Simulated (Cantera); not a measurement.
Source: NASA polynomial tables (part measured, part estimated), evaluated in Cantera. Values are per mole of reaction as written; species without (g) are pure solids or liquids, kept so even where they would boil at 1 bar.

**Question.** Between 400 and 1100 K, where is each reaction favourable under standard conditions?
- Al2O(g) + 2 O(g) ⇌ Al2O3
- 2 Al2O3 + 3 C ⇌ 4 Al(g) + 3 CO2(g)

**Answer.** 
- Al2O(g) + 2 O(g) ⇌ Al2O3: ΔG° is -1819 kJ at 400 K and -1455 kJ at 1100 K; it stays negative (K > 1). ΔH° is -2019 kJ and ΔS° -513 J/K at 1100 K.
- 2 Al2O3 + 3 C ⇌ 4 Al(g) + 3 CO2(g): ΔG° is 3017 kJ at 400 K and 2210 kJ at 1100 K; it stays positive (K < 1). ΔH° is 3450 kJ and ΔS° 1127 J/K at 1100 K.
